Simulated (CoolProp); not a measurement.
A single-stage vapour-compression cycle with the fluid: evaporating at 222.15 K (dew point), condensing at 277.15 K (bubble point), superheat 2 K, subcooling 2 K, compressor efficiency 0.65, no pressure losses. The same conditions are run with several fluids, on thermodynamics alone (safety and materials aside).

The numbers come from the reference Helmholtz-energy equation of state of each fluid (R1123: Akasaka 2020; R507A: Lemmon 2003; CHF3 (R23): Penoncello 2003; C2F6 (R116): Lemmon 2006; R125: Lemmon 2005) in CoolProp. Blends and air are pseudo-pure fits.

```tsv
fluid	cooling COP	pressure ratio	discharge temperature (K)	refrigerating effect (kJ/kg)	volumetric capacity (kJ/m³)
R1123	…	…	326.2	146	1130
R507A	2.01	8.61	314.0	132	600
CHF3 (R23)	1.78	6.04	343.6	134	2590
C2F6 (R116)	1.39	5.75	289.5	43.9	1290
R125	…	8.66	305.8	…	614
```

Task: Some entries are withheld; supply them.

Result: 
- R1123, cooling COP: 1.99
- R1123, pressure ratio: 7.29
- R125, cooling COP: 1.96
- R125, refrigerating effect (kJ/kg): 105
